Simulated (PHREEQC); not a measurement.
PHREEQC input (ion-association model, phreeqc.dat):

```
SOLUTION 1
  temp 20
  units mol/kgw
  pH 7 charge
  Cl 0.0921
  Zn 0.045
  B 0.093
END
```

Output (species under 1e-08 mol/kgw left out):

```
Initial solution 1.

-----------------------------Solution composition------------------------------

	Elements           Molality       Moles

	B                 9.300e-02   9.300e-02
	Cl                9.210e-02   9.210e-02
	Zn                4.500e-02   4.500e-02

----------------------------Description of solution----------------------------

                                       pH  =   2.766      Charge balance
                                       pe  =   4.000
    Specific Conductance (µS/cm,  20°C)  = 8156
                        Density (g/cm³)  =   1.00595
                               Volume (L)  =   1.00597
                        Activity of water  =   0.996
                 Ionic strength (mol/kgw)  =   1.311e-01
                       Mass of water (kg)  =   1.000e+00
                 Total alkalinity (eq/kg)  =  -2.100e-03
                       Temperature (°C)  =  20.00
                  Electrical balance (eq)  =   3.173e-11
 Percent error, 100*(Cat-|An|)/(Cat+|An|)  =   0.00
                               Iterations  =   9
                                  Total H  = 1.112935e+02
                                  Total O  = 5.578522e+01

----------------------------Distribution of species----------------------------

                                               Log       Log       Log    mole V
   Species          Molality    Activity  Molality  Activity     Gamma  cm³/mol

   H+              2.100e-03   1.713e-03    -2.678    -2.766    -0.089      0.00
   H2O             5.551e+01   9.961e-01     1.744    -0.002     0.000     18.05
B             9.300e-02
   H3BO3           9.300e-02   9.585e-02    -1.032    -1.018     0.013     38.83
   H2BO3-          3.821e-08   2.935e-08    -7.418    -7.532    -0.115     (0)
Cl            9.210e-02
   Cl-             8.899e-02   6.662e-02    -1.051    -1.176    -0.126     18.20
   ZnCl+           2.783e-03   2.091e-03    -2.555    -2.680    -0.124    -19.42
   ZnCl2           1.387e-04   1.429e-04    -3.858    -3.845     0.013    112.53
   ZnCl3-          1.379e-05   1.036e-05    -4.860    -4.985    -0.124     15.75
   ZnCl4-2         9.578e-07   3.323e-07    -6.019    -6.478    -0.460    146.02
   ZnOHCl          1.817e-08   1.872e-08    -7.741    -7.728     0.013     (0)
Zn            4.500e-02
   Zn+2            4.206e-02   1.459e-02    -1.376    -1.836    -0.460    -24.30
   ZnCl+           2.783e-03   2.091e-03    -2.555    -2.680    -0.124    -19.42
   ZnCl2           1.387e-04   1.429e-04    -3.858    -3.845     0.013    112.53
   ZnCl3-          1.379e-05   1.036e-05    -4.860    -4.985    -0.124     15.75
   ZnCl4-2         9.578e-07   3.323e-07    -6.019    -6.478    -0.460    146.02
   ZnOHCl          1.817e-08   1.872e-08    -7.741    -7.728     0.013     (0)

------------------------------Saturation indices-------------------------------

  Phase               SI** log IAP   log K(293 K,   1 atm)

  H2(g)           -13.57    -16.66   -3.09  H2
  H2O(g)           -1.64     -0.00    1.63  H2O
  O2(g)           -57.85    -60.70   -2.85  O2
  Zn(OH)2(e)       -7.81      3.69   11.50  Zn(OH)2

**For a gas, SI = log10(fugacity). Fugacity = pressure * phi / 1 atm.
  For ideal gases, phi = 1.
```

This is a speciation only: nothing precipitates in the calculation. Rows of some solids may be left out of the saturation table. The pe isn't typed and stays at its default of 4, so the indices of metals, sulfur and redox gases mean little.
